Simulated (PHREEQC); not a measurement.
# Buffer: speciation

Make-up at 25 °C: 4.7 mmol/kgw NaHCO3 and 8.5 mmol/kgw NaOH. Closed to the air; pH follows from the charge balance.

All values are PHREEQC results (ion-association model, wateq4f.dat), not measurements.

Problem. Give the saturation index SI = log(IAP/K) of Nahcolite (NaHCO3), Natron (Na2CO3:10H2O), before anything precipitates. Which could form?

Solution. Nahcolite -5.23; Natron -5.21. All of them are undersaturated. (pH 11.54.)
